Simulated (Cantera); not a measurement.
A closed system holds: 1 mol SiC, a varied amount of H2O, 79 mol H2, held at 1330 Pa.

Cantera equilibrium calculation (NASA polynomials, part measured and part estimated; ideal gas, pure solids and liquids). Candidate condensed phases: C, C6H6, C7H8, C8H18, H2O, Si, SiC, SiO2; 123 gas species. Mutual solubility and eutectic melting of coexisting phases are not modelled. The tables hold silica as quartz up to 1696 K and as liquid above; real silica turns to tridymite and cristobalite and melts near 1996 K. Rates play no part.

**Question.** What condenses at these points (T in K, n(H2O) in mol): (1623, 0.35); (1623, 1); (1573, 0.071); (1398, 1); (1548, 1)?

**Answer.** 
| T (K) | n(H2O) in mol | condensed phases | Si condensed (%) |
|---|---|---|---|
| 1623 | 0.35 | SiC | 82.5 |
| 1623 | 1 | SiC | 50.0 |
| 1573 | 0.071 | SiC | 96.4 |
| 1398 | 1 | SiC + SiO2 | 88.3 |
| 1548 | 1 | SiC | 50.0 |
